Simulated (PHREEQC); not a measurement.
PHREEQC input (ion-association model, phreeqc.dat):

```
SOLUTION 1
  temp 25
  units mmol/kgw
  pH 7 charge
  K 10.5
  C(4) 0.37
END
```

Output (species under 1e-08 mol/kgw left out):

```
Initial solution 1.

-----------------------------Solution composition------------------------------

	Elements           Molality       Moles

	C(4)              3.700e-04   3.700e-04
	K                 1.050e-02   1.050e-02

----------------------------Description of solution----------------------------

                                       pH  =  11.937      Charge balance
                                       pe  =   4.000
    Specific Conductance (µS/cm,  25°C)  = 2559
                        Density (g/cm³)  =   0.99759
                               Volume (L)  =   1.00302
                        Activity of water  =   1.000
                 Ionic strength (mol/kgw)  =   1.086e-02
                       Mass of water (kg)  =   1.000e+00
                 Total alkalinity (eq/kg)  =   1.050e-02
                       Total CO2 (mol/kg)  =   3.700e-04
                       Temperature (°C)  =  25.00
                  Electrical balance (eq)  =  -5.766e-11
 Percent error, 100*(Cat-|An|)/(Cat+|An|)  =  -0.00
                               Iterations  =  10
                                  Total H  = 1.110222e+02
                                  Total O  = 5.551709e+01

----------------------------Distribution of species----------------------------

                                               Log       Log       Log    mole V
   Species          Molality    Activity  Molality  Activity     Gamma  cm³/mol

   OH-             9.767e-03   8.755e-03    -2.010    -2.058    -0.047     -4.03
   H2O             5.551e+01   9.996e-01     1.744    -0.000     0.000     18.07
C(4)          3.700e-04
   CO3-2           3.634e-04   2.404e-04    -3.440    -3.619    -0.179     -4.99
   HCO3-           6.569e-06   5.924e-06    -5.182    -5.227    -0.045     24.77
K             1.050e-02
   K+              1.050e-02   9.416e-03    -1.979    -2.026    -0.047      9.07

------------------------------Saturation indices-------------------------------

  Phase               SI** log IAP   log K(298 K,   1 atm)

  CO2(g)           -9.34    -10.81   -1.47  CO2
  H2(g)           -31.92    -35.02   -3.10  H2
  H2O(g)           -1.50     -0.00    1.50  H2O
  O2(g)           -19.44    -22.33   -2.89  O2

**For a gas, SI = log10(fugacity). Fugacity = pressure * phi / 1 atm.
  For ideal gases, phi = 1.
```

Precipitation was switched off in this run. Rows of some solids may be left out of the saturation table. The pe isn't typed and stays at its default of 4, so the indices of metals, sulfur and redox gases mean little.
